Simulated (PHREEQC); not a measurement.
Part of a PHREEQC output (ion-association model, phreeqc.dat) (species under 1e-09 mol/kgw left out):

```
Initial solution 1.

-----------------------------Solution composition------------------------------

	Elements           Molality       Moles

	Cl                1.300e-01   1.300e-01
	F                 2.915e-02   2.915e-02
	N(-3)             1.500e-04   1.500e-04

----------------------------Description of solution----------------------------

                                       pH  =   0.972      Charge balance
                                       pe  =   4.000
    Specific Conductance (µS/cm,   6°C)  = 27745
                        Density (g/cm³)  =   1.00267
                               Volume (L)  =   1.00265
                        Activity of water  =   0.995
                 Ionic strength (mol/kgw)  =   1.304e-01
                       Mass of water (kg)  =   1.000e+00
                 Total alkalinity (eq/kg)  =  -1.590e-01
                       Temperature (°C)  =   6.20
                  Electrical balance (eq)  =  -8.305e-13
 Percent error, 100*(Cat-|An|)/(Cat+|An|)  =  -0.00
                               Iterations  =   9
                                  Total H  = 1.111720e+02
                                  Total O  = 5.550622e+01

----------------------------Distribution of species----------------------------

                                               Log       Log       Log    mole V
   Species          Molality    Activity  Molality  Activity     Gamma  cm³/mol

   H+              1.302e-01   1.066e-01    -0.885    -0.972    -0.087      0.00
   H2O             5.551e+01   9.951e-01     1.744    -0.002     0.000     18.02
Cl            1.300e-01
   Cl-             1.300e-01   9.792e-02    -0.886    -1.009    -0.123     17.34
F             2.915e-02
   HF              2.874e-02   2.962e-02    -1.541    -1.528     0.013     11.34
   F-              3.430e-04   2.562e-04    -3.465    -3.591    -0.127     -1.60
   HF2-            3.109e-05   2.403e-05    -4.507    -4.619    -0.112     20.97
N(-3)         1.500e-04
   NH4+            1.500e-04   1.091e-04    -3.824    -3.962    -0.138     17.26

------------------------------Saturation indices-------------------------------

  Phase               SI** log IAP   log K(279 K,   1 atm)

  H2(g)            -9.97    -13.01   -3.04  H2
  H2O(g)           -2.02     -0.00    2.02  H2O
  NH3(g)          -15.07    -12.85    2.22  NH3
  O2(g)           -70.12    -72.84   -2.73  O2

**For a gas, SI = log10(fugacity). Fugacity = pressure * phi / 1 atm.
  For ideal gases, phi = 1.
```

Question: What share of the F does its main species hold, and what mean charge does dissolved F carry?

Answer: HF holds 99 % of the F; over all its species the charge per F is -0.01.

Precipitation was switched off in this run. Constants without temperature data keep their 25 °C values here. Rows of some solids may be left out of the saturation table. The pe isn't typed and stays at its default of 4, so the indices of metals, sulfur and redox gases mean little. Solids whose constants lack an enthalpy keep their 25 °C log K in the table.
